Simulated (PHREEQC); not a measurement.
A made-up water analysis in mmol/kgw, 25 °C, pH 3.11, pe 10.2:

```tsv
constituent	mmol/kgw
Na	1
K	0.0873
Ca	5.26
Mg	4.78
Cl	0.477
S(6)	10.9
B	0.0157
Zn	0.00838
Sr	0.0491
```

Valence states are taken as typed.

All values are PHREEQC results (ion-association model, phreeqc.dat), not measurements.

Each row changes one thing in this solution. Precipitation was switched off in this run.

```tsv
case	ionic strength (mol/kgw)	SO4-2 (mol/kgw)	Ca+2 (mol/kgw)	Mg+2 (mol/kgw)	MgSO4 (mol/kgw)	CaSO4 (mol/kgw)	SI of Celestite (SrSO4)	SI of Gypsum (CaSO4:2H2O)
as made	0.0305	0.00748	0.00383	0.00319	0.00159	0.00143	-0.47	-0.51
temperature from 25 to 35 °C at the same typed pH	0.0294	0.00716	(withheld)	0.00297	(withheld)	0.00145	-0.45	-0.53
Zn from 0.00838 to 0.00419 mmol/kgw	0.0305	0.00749	0.00383	0.00319	0.00159	0.00143	-0.47	-0.51
S(6) from 10.9 to 21.8 mmol/kgw	0.0463	0.0166	0.00315	(withheld)	0.00226	0.00210	-0.31	-0.34
```

Question: What belongs in the gaps?

Answer: 
- temperature from 25 to 35 °C at the same typed pH, Ca+2 (mol/kgw): 0.00380
- temperature from 25 to 35 °C at the same typed pH, MgSO4 (mol/kgw): 0.00181
- S(6) from 10.9 to 21.8 mmol/kgw, Mg+2 (mol/kgw): 0.00252
